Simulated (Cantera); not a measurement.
What does this Cantera script print?

```python
import numpy as np
import cantera as ct

gas_names = """
    Br Br2 Si SiBr SiBr2 SiBr3 SiBr4 Si2 Si3
""".split()
cond_names = """
    Br2(cr) Br2(L) Si(cr) Si(L)
""".split()


# ... load() reads the species with a 1 bar reference pressure and builds the phases ...
atoms = {
    'Si': {'Si': 1},
    'Br2': {'Br': 2},
}
top_T = {}  # K; cautious upper limits of use, not melting points


# ... equilibrate(T, P, feed) seeds the gas with the atoms and calls Mixture.equilibrate('TP', solver="vcs", rtol=1e-11, max_steps=5000) ...
results = []
feed = {'Si': 1, 'Br2': 4.8}  # mol
P = 54  # Pa
for T in [1223, 1273, 1323, 1373, 1423, 1473, 1523, 1573, 1623, 1673, 1723, 1773]:
    mix = equilibrate(T, P, feed)
    results.append((T, P, feed, dict(zip(mix.species_names, mix.species_moles))))
    x = sorted(zip(gas.X, gas.species_names), reverse=True)
    print(f"T = {T:g} K  P = {P:g} Pa  gas = {mix.phase_moles(0):.4g} mol")
    print("   x: " + "  ".join(f"{s} {v:.3e}" for v, s in x if v > 0.001))
    print("   condensed (mol): " + ("  ".join(f"{mix.phase(i).name} {mix.phase_moles(i):.4g}"
          for i in range(1, mix.n_phases) if mix.phase_moles(i) > 1e-12) or "none"))
```

Result:

```
T = 1223 K  P = 54 Pa  gas = 5.928 mol
   x: Br 7.178e-01  SiBr4 1.684e-01  Br2 1.135e-01
   condensed (mol): none
T = 1273 K  P = 54 Pa  gas = 6.22 mol
   x: Br 7.771e-01  SiBr4 1.600e-01  Br2 6.208e-02
   condensed (mol): none
T = 1323 K  P = 54 Pa  gas = 6.41 mol
   x: Br 8.107e-01  SiBr4 1.532e-01  Br2 3.334e-02  SiBr3 1.914e-03
   condensed (mol): none
T = 1373 K  P = 54 Pa  gas = 6.585 mol
   x: Br 8.300e-01  SiBr4 1.414e-01  Br2 1.815e-02  SiBr2 5.411e-03  SiBr3 5.019e-03
   condensed (mol): none
T = 1423 K  P = 54 Pa  gas = 6.936 mol
   x: Br 8.456e-01  SiBr4 1.097e-01  SiBr2 2.415e-02  SiBr3 1.031e-02  Br2 1.023e-02
   condensed (mol): none
T = 1473 K  P = 54 Pa  gas = 7.604 mol
   x: Br 8.625e-01  SiBr2 6.256e-02  SiBr4 5.596e-02  SiBr3 1.298e-02  Br2 6.018e-03
   condensed (mol): none
T = 1523 K  P = 54 Pa  gas = 8.191 mol
   x: Br 8.743e-01  SiBr2 9.395e-02  SiBr4 1.824e-02  SiBr3 9.898e-03  Br2 3.628e-03
   condensed (mol): none
T = 1573 K  P = 54 Pa  gas = 8.448 mol
   x: Br 8.794e-01  SiBr2 1.075e-01  SiBr3 5.961e-03  SiBr4 4.924e-03  Br2 2.226e-03
   condensed (mol): none
T = 1623 K  P = 54 Pa  gas = 8.537 mol
   x: Br 8.815e-01  SiBr2 1.124e-01  SiBr3 3.403e-03  Br2 1.397e-03  SiBr4 1.321e-03
   condensed (mol): none
T = 1673 K  P = 54 Pa  gas = 8.571 mol
   x: Br 8.824e-01  SiBr2 1.142e-01  SiBr3 1.957e-03
   condensed (mol): none
T = 1723 K  P = 54 Pa  gas = 8.586 mol
   x: Br 8.829e-01  SiBr2 1.148e-01  SiBr3 1.151e-03
   condensed (mol): none
T = 1773 K  P = 54 Pa  gas = 8.598 mol
   x: Br 8.833e-01  SiBr2 1.147e-01
   condensed (mol): none
```

Method: chemical equilibrium by Gibbs-energy minimisation in Cantera with the NASA 1993 tables (ideal gas, pure condensed phases). The tables' values for SiBr3, SiBr are old estimates; treat these amounts as uncertain.
